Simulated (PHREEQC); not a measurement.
PHREEQC input (ion-association model, wateq4f.dat):

```
SOLUTION 1
  temp 25
  units mmol/kgw
  pH 7 charge
  F 43
  Ag 43
  N(5) 7.48
  Zn 3.4
END
```

Output (species under 1e-10 mol/kgw left out):

```
Initial solution 1.

-----------------------------Solution composition------------------------------

	Elements           Molality       Moles

	Ag                4.300e-02   4.300e-02
	F                 4.300e-02   4.300e-02
	N(5)              7.480e-03   7.480e-03
	Zn                3.400e-03   3.400e-03

----------------------------Description of solution----------------------------

                                       pH  =   4.913      Charge balance
                                       pe  =   4.000
                        Activity of water  =   0.998
                 Ionic strength (mol/kgw)  =   4.929e-02
                       Mass of water (kg)  =   1.000e+00
                 Total alkalinity (eq/kg)  =  -6.800e-04
                       Temperature (°C)  =  25.00
                  Electrical balance (eq)  =  -9.606e-15
 Percent error, 100*(Cat-|An|)/(Cat+|An|)  =  -0.00
                               Iterations  =   5
                                  Total H  = 1.110131e+02
                                  Total O  = 5.552866e+01

----------------------------Distribution of species----------------------------

                                               Log       Log       Log    mole V
   Species          Molality    Activity  Molality  Activity     Gamma  cm³/mol

   H+              1.431e-05   1.223e-05    -4.844    -4.913    -0.068      0.00
   OH-             1.006e-09   8.174e-10    -8.997    -9.088    -0.090     (0)
   H2O             5.551e+01   9.984e-01     1.744    -0.001     0.000     18.07
Ag            4.300e-02
   Ag+             4.050e-02   3.329e-02    -1.393    -1.478    -0.085     (0)
   AgF             2.398e-03   2.425e-03    -2.620    -2.615     0.005     (0)
   AgNO3           1.006e-04   1.017e-04    -3.997    -3.993     0.005     (0)
   AgOH            2.688e-09   2.718e-09    -8.571    -8.566     0.005     (0)
F             4.300e-02
   F-              3.914e-02   3.180e-02    -1.407    -1.498    -0.090     (0)
   AgF             2.398e-03   2.425e-03    -2.620    -2.615     0.005     (0)
   ZnF+            7.112e-04   5.846e-04    -3.148    -3.233    -0.085     (0)
   HF              5.765e-04   5.831e-04    -3.239    -3.234     0.005     (0)
   HF2-            8.756e-05   7.114e-05    -4.058    -4.148    -0.090     (0)
   H2F2            8.760e-07   8.860e-07    -6.057    -6.053     0.005     (0)
N(5)          7.480e-03
   NO3-            7.379e-03   5.958e-03    -2.132    -2.225    -0.093     (0)
   AgNO3           1.006e-04   1.017e-04    -3.997    -3.993     0.005     (0)
Zn            3.400e-03
   Zn+2            2.689e-03   1.302e-03    -2.570    -2.886    -0.315     (0)
   ZnF+            7.112e-04   5.846e-04    -3.148    -3.233    -0.085     (0)
   ZnOH+           1.418e-07   1.165e-07    -6.848    -6.934    -0.085     (0)
   Zn(OH)2         1.080e-10   1.092e-10    -9.967    -9.962     0.005     (0)

------------------------------Saturation indices-------------------------------

  Phase               SI** log IAP   log K(298 K,   1 atm)

  Ag2O             -5.71      6.87   12.58  Ag2O
  AgF:4H2O         -3.53     -2.98    0.55  AgF:4H2O
  AgMetal           8.03     -5.48  -13.51  Ag
  H2(g)           -17.83    -20.98   -3.15  H2
  H2O(g)           -1.51     -0.00    1.51  H2O
  O2(g)           -47.54    -50.43   -2.89  O2
  Zincite(c)       -4.20      6.94   11.14  ZnO
  Zn(NO3)2:6H2O   -10.78     -7.34    3.44  Zn(NO3)2:6H2O
  Zn(OH)2-a        -5.51      6.94   12.45  Zn(OH)2
  Zn(OH)2-b        -4.81      6.94   11.75  Zn(OH)2
  Zn(OH)2-c        -5.26      6.94   12.20  Zn(OH)2
  Zn(OH)2-e        -4.56      6.94   11.50  Zn(OH)2
  Zn(OH)2-g        -4.77      6.94   11.71  Zn(OH)2
  ZnF2             -4.36     -5.88   -1.52  ZnF2
  ZnMetal         -36.64    -10.89   25.76  Zn
  ZnO(a)           -4.37      6.94   11.31  ZnO

**For a gas, SI = log10(fugacity). Fugacity = pressure * phi / 1 atm.
  For ideal gases, phi = 1.
```

Precipitation was switched off in this run. Rows of some solids may be left out of the saturation table. The pe isn't typed and stays at its default of 4, so the indices of metals, sulfur and redox gases mean little.
